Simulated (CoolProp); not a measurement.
A simple Rankine cycle with diethyl ether: condensing at 309.15 K, boiler at 2.52 MPa, turbine inlet 458.5 K, turbine efficiency 0.85, pump efficiency 0.7, no recuperator. Each further row changes one setting.

The numbers come from the reference Helmholtz-energy equation of state, Thol 2014 in CoolProp.

```json
[
 {"case": "as stated", "thermal efficiency (%)": "17.7", "net work (kJ/kg)": "102", "heat in (kJ/kg)": "578", "turbine exit temperature (K)": "374.1", "volume ratio over the turbine": "28.4"},
 {"case": "turbine inlet 478.5 K", "thermal efficiency (%)": "17.7", "net work (kJ/kg)": "112", "heat in (kJ/kg)": "633", "turbine exit temperature (K)": "397.8", "volume ratio over the turbine": "26.2"},
 {"case": "condensing temperature 301.15 K", "thermal efficiency (%)": "…", "net work (kJ/kg)": "112", "heat in (kJ/kg)": "597", "turbine exit temperature (K)": "368.5", "volume ratio over the turbine": "…"},
 {"case": "boiler pressure 1.76 MPa", "thermal efficiency (%)": "16.3", "net work (kJ/kg)": "…", "heat in (kJ/kg)": "605", "turbine exit temperature (K)": "390.4", "volume ratio over the turbine": "…"},
 {"case": "turbine efficiency 0.75", "thermal efficiency (%)": "…", "net work (kJ/kg)": "89.8", "heat in (kJ/kg)": "578", "turbine exit temperature (K)": "380.7", "volume ratio over the turbine": "29.0"}
]
```

Question: What belongs in the gaps?

Answer: 
- condensing temperature 301.15 K, thermal efficiency (%): 18.8
- condensing temperature 301.15 K, volume ratio over the turbine: 37.6
- boiler pressure 1.76 MPa, net work (kJ/kg): 98.8
- boiler pressure 1.76 MPa, volume ratio over the turbine: 17.4
- turbine efficiency 0.75, thermal efficiency (%): 15.5
